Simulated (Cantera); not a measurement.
A Cantera script and what it prints.

```python
import numpy as np
import cantera as ct

gas_names = [...]  # 109 gases of nasa_gas.yaml made of C, Cl, H, Si
cond_names = """
    C(gr) C6H6(L) C7H8(L) C8H18(L),n-octa Si(cr) Si(L) SiC(b)
""".split()


# ... load() reads the species with a 1 bar reference pressure and builds the phases ...
atoms = {
    'SiCl4': {'Si': 1, 'CL': 4},
    'C2H2': {'C': 2, 'H': 2},
    'H2': {'H': 2},
}
top_T = {'C(gr)': 4500, 'SiC(b)': 3050}  # K; cautious upper limits of use, not melting points


# ... equilibrate(T, P, feed) seeds the gas with the atoms and calls Mixture.equilibrate('TP', solver="vcs", rtol=1e-11, max_steps=5000) ...
results = []
feed = {'SiCl4': 1, 'C2H2': 0.008, 'H2': 14}  # mol
for P in [100, 320, 1000, 3200, 10000, 32000, 100000]:
    for T in [1750, 1800, 1850, 1900, 1950, 2000, 2050, 2100, 2150, 2200, 2250, 2300, 2350, 2400]:
        mix = equilibrate(T, P, feed)
        results.append((T, P, feed, dict(zip(mix.species_names, mix.species_moles))))

for T, P, feed, n in results:
    print(f"{T:7g} {P:10.4g}  " + (" + ".join(c for c in cond_names if n.get(c, 0) > 1e-12) or "gas only"))
```

Output:

```
   1750        100  SiC(b)
   1800        100  SiC(b)
   1850        100  SiC(b)
   1900        100  SiC(b)
   1950        100  SiC(b)
   2000        100  SiC(b)
   2050        100  gas only
   2100        100  gas only
   2150        100  gas only
   2200        100  gas only
   2250        100  gas only
   2300        100  gas only
   2350        100  gas only
   2400        100  gas only
   1750        320  SiC(b)
   1800        320  SiC(b)
   1850        320  SiC(b)
   1900        320  SiC(b)
   1950        320  SiC(b)
   2000        320  SiC(b)
   2050        320  SiC(b)
   2100        320  SiC(b)
   2150        320  gas only
   2200        320  gas only
   2250        320  gas only
   2300        320  gas only
   2350        320  gas only
   2400        320  gas only
   1750       1000  SiC(b)
   1800       1000  SiC(b)
   1850       1000  Si(L) + SiC(b)
   1900       1000  Si(L) + SiC(b)
   1950       1000  Si(L) + SiC(b)
   2000       1000  SiC(b)
   2050       1000  SiC(b)
   2100       1000  SiC(b)
   2150       1000  SiC(b)
   2200       1000  gas only
   2250       1000  gas only
   2300       1000  gas only
   2350       1000  gas only
   2400       1000  gas only
   1750       3200  SiC(b)
   1800       3200  SiC(b)
   1850       3200  Si(L) + SiC(b)
   1900       3200  Si(L) + SiC(b)
   1950       3200  Si(L) + SiC(b)
   2000       3200  Si(L) + SiC(b)
   2050       3200  Si(L) + SiC(b)
   2100       3200  Si(L) + SiC(b)
   2150       3200  SiC(b)
   2200       3200  SiC(b)
   2250       3200  gas only
   2300       3200  gas only
   2350       3200  gas only
   2400       3200  gas only
   1750      1e+04  SiC(b)
   1800      1e+04  SiC(b)
   1850      1e+04  Si(L) + SiC(b)
   1900      1e+04  Si(L) + SiC(b)
   1950      1e+04  Si(L) + SiC(b)
   2000      1e+04  Si(L) + SiC(b)
   2050      1e+04  Si(L) + SiC(b)
   2100      1e+04  Si(L) + SiC(b)
   2150      1e+04  Si(L) + SiC(b)
   2200      1e+04  Si(L) + SiC(b)
   2250      1e+04  Si(L) + SiC(b)
   2300      1e+04  SiC(b)
   2350      1e+04  gas only
   2400      1e+04  gas only
   1750    3.2e+04  SiC(b)
   1800    3.2e+04  SiC(b)
   1850    3.2e+04  Si(L) + SiC(b)
   1900    3.2e+04  Si(L) + SiC(b)
   1950    3.2e+04  Si(L) + SiC(b)
   2000    3.2e+04  Si(L) + SiC(b)
   2050    3.2e+04  Si(L) + SiC(b)
   2100    3.2e+04  Si(L) + SiC(b)
   2150    3.2e+04  Si(L) + SiC(b)
   2200    3.2e+04  Si(L) + SiC(b)
   2250    3.2e+04  Si(L) + SiC(b)
   2300    3.2e+04  Si(L) + SiC(b)
   2350    3.2e+04  Si(L) + SiC(b)
   2400    3.2e+04  Si(L)
   1750      1e+05  SiC(b)
   1800      1e+05  SiC(b)
   1850      1e+05  Si(L) + SiC(b)
   1900      1e+05  Si(L) + SiC(b)
   1950      1e+05  Si(L) + SiC(b)
   2000      1e+05  Si(L) + SiC(b)
   2050      1e+05  Si(L) + SiC(b)
   2100      1e+05  Si(L) + SiC(b)
   2150      1e+05  Si(L) + SiC(b)
   2200      1e+05  Si(L) + SiC(b)
   2250      1e+05  Si(L) + SiC(b)
   2300      1e+05  Si(L) + SiC(b)
   2350      1e+05  Si(L) + SiC(b)
   2400      1e+05  Si(L) + SiC(b)
```

Equilibrium computed with Cantera from the NASA thermochemical tables; the gas is ideal and each condensed phase is pure. Mutual solubility and eutectic melting of coexisting phases are not modelled. The tables' values for SiCl3 are old estimates.
